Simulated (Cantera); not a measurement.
Standard-state values (1 bar) from the NASA 1993 polynomials, evaluated with Cantera. Values are per mole of reaction as written; species without (g) are pure solids or liquids, kept so even where they would boil at 1 bar.

5 N2O(g) + 3 Ti3O5 = 10 NO2(g) + 9 Ti

```tsv
T (K)	ΔH° (kJ)	ΔS° (J/K)	ΔG° (kJ)	log10 K	condensed phases
1448	7194.2	980.4	5774.5	-208.30	Ti3O5(s), Ti(β)
1548	7180.2	971.1	5677.0	-191.56	Ti3O5(s), Ti(β)
1648	?	?	?	?	Ti3O5(s), Ti(β)
1748	7152.6	954.3	5484.5	-163.89	Ti3O5(s), Ti(β)
1848	7139.2	946.8	5389.4	-152.33	Ti3O5(s), Ti(β)
1948	7257.6	1007.6	5294.8	-141.97	Ti3O5(s), Ti(l)
2048	?	?	?	?	Ti3O5(s), Ti(l)
2148	6724.6	747.6	5118.7	-124.47	Ti3O5(l), Ti(l)
2248	?	?	?	?	Ti3O5(l), Ti(l)
2348	6704.3	738.6	4970.1	-110.57	Ti3O5(l), Ti(l)
```

Q: What belongs in the gaps?

A: 
- 1648, ΔH° (kJ): 7166.3
- 1648, ΔS° (J/K): 962.4
- 1648, ΔG° (kJ): 5580.3
- 1648, log10 K: -176.87
- 2048, ΔH° (kJ): 7249.5
- 2048, ΔS° (J/K): 1003.6
- 2048, ΔG° (kJ): 5194.2
- 2048, log10 K: -132.48
- 2248, ΔH° (kJ): 6714.3
- 2248, ΔS° (J/K): 742.9
- 2248, ΔG° (kJ): 5044.2
- 2248, log10 K: -117.20
